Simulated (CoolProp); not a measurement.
A single-stage vapour-compression cycle with the fluid: evaporating at 219.15 K (dew point), condensing at 286.15 K (bubble point), superheat 10 K, subcooling 5 K, compressor efficiency 0.6, no pressure losses. The same conditions are run with several fluids, on thermodynamics alone (safety and materials aside).

The numbers come from the reference Helmholtz-energy equation of state of each fluid (R407C: Lemmon 2003; CHF3 (R23): Penoncello 2003; R507A: Lemmon 2003; R13: Platzer 1990; R1234ze(E): Thol 2016) in CoolProp. The equations of Platzer and Polt are older, rougher fits. Blends and air are pseudo-pure fits.

```tsv
fluid	cooling COP	pressure ratio	discharge temperature (K)	refrigerating effect (kJ/kg)	volumetric capacity (kJ/m³)
R407C	[?]	21.3	393.2	175	322
CHF3 (R23)	[?]	[?]	385.7	[?]	[?]
R507A	1.43	13.1	344.6	[?]	[?]
R13	1.20	7.56	[?]	73.6	1580
R1234ze(E)	1.51	20.8	344.2	143	142
```

Task: Some entries are withheld; supply them.

Result: 
- R407C, cooling COP: 1.32
- CHF3 (R23), cooling COP: 1.22
- CHF3 (R23), pressure ratio: 8.63
- CHF3 (R23), refrigerating effect (kJ/kg): 129
- CHF3 (R23), volumetric capacity (kJ/m³): 2090
- R507A, refrigerating effect (kJ/kg): 128
- R507A, volumetric capacity (kJ/m³): 483
- R13, discharge temperature (K): 345.1
